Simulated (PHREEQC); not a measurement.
Na2HPO4 is added in steps, without added water, to 1 kg of water holding 0.056 mol/kgw HF, 0.031 mol/kgw NH4HF2 and 0.00017 mol/kgw H4SiO4, at 20 °C. Oxygen alone is held at its pressure in air (log pO2 = -0.68). No CO2 enters from the air. Solids allowed: SiO2(a). Others were left out.

Base run: PHREEQC, ion-association model, phreeqc.dat. Each further column changes one thing. The table gives F- (mol/kgw).

| Na2HPO4 added (mol) | base | NH4HF2 from 0.031 to 0.0155 mol/kgw | H4SiO4 replaced by Na2SiO3 at the same molality | H4SiO4 replaced by (NH4)2SiF6 at the same molality | no solid may form |
|---|---|---|---|---|---|
| 0 | 0.0262 | 0.0154 | 0.0265 | 0.0265 | 0.0262 |
| 0.024 | 0.0485 | (withheld) | 0.0487 | 0.0487 | 0.0485 |
| 0.054 | 0.0774 | 0.0652 | 0.0778 | 0.0776 | 0.0774 |
| 0.078 | 0.102 | 0.0823 | 0.103 | 0.102 | 0.102 |
| 0.108 | 0.111 | (withheld) | 0.111 | 0.112 | 0.111 |
| 0.132 | 0.111 | 0.0816 | 0.111 | 0.112 | 0.111 |
| 0.162 | 0.110 | (withheld) | 0.110 | 0.111 | 0.110 |
| 0.186 | 0.109 | 0.0803 | 0.109 | 0.110 | 0.109 |
| 0.216 | 0.108 | 0.0796 | 0.108 | 0.109 | 0.108 |
| 0.24 | 0.107 | 0.0791 | 0.107 | 0.108 | 0.107 |

**Question.** Complete the blanks.

**Answer.** 
- 0.024, NH4HF2 from 0.031 to 0.0155 mol/kgw: 0.0368
- 0.108, NH4HF2 from 0.031 to 0.0155 mol/kgw: 0.0822
- 0.162, NH4HF2 from 0.031 to 0.0155 mol/kgw: 0.0808

SiF6-2 is the database's only silicon fluoride.
